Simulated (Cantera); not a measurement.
Input: 1 mol Si, a varied amount of CO2, 3.4 mol H2, equilibrated at 825 Torr.

Cantera equilibrium calculation (NASA polynomials, part measured and part estimated; ideal gas, pure solids and liquids). Candidate condensed phases: C, C6H6, C7H8, C8H18, H2O, Si, SiC, SiO2; 123 gas species. Each liquid is taken as pure. Mutual solubility and eutectic melting of coexisting phases are not modelled. The tables hold silica as quartz up to 1696 K and as liquid above; real silica turns to tridymite and cristobalite and melts near 1996 K. Rates play no part.

Stable condensed phases, one row left out:

```
T in K \ n(CO2) in mol
         0.31 0.38 0.47 0.59 0.74 0.92  1.1  1.4  1.8  2.2  2.8  3.4  4.3
   2125     A    A    A    A    B    B    C    C    C    C    C    C    C
   2025     A    A    A    B    B    B    C    C    C    C    C    C    C
   1925     A    D    E    E    E    E    E    E    C    C    C    C    C
   1825     D    D    D    E    E    E    E    E    E    C    C    C    C
   1725     D    D    D    E    E    E    E    E    E    C    C    C    C
   1525     D    D    D    F    F    F    G    G    G    C    C    C    C
   1425     D    D    D    F    F    F    G    G    G    C    C    C    C
   1325     D    D    D    F    F    F    G    G    G    C    C    C    C
```

A: Si + SiC; B: SiC; C: SiO2; D: Si + SiC + SiO2; E: SiC + SiO2; F: C + SiC + SiO2; G: C + SiO2.

Task: Give the row for 1625 K.

Result: 0.31: Si + SiC + SiO2; 0.38: Si + SiC + SiO2; 0.47: Si + SiC + SiO2; 0.59: SiC + SiO2; 0.74: SiC + SiO2; 0.92: C + SiC + SiO2; 1.1: C + SiC + SiO2; 1.4: C + SiO2; 1.8: C + SiO2; 2.2: SiO2; 2.8: SiO2; 3.4: SiO2; 4.3: SiO2.
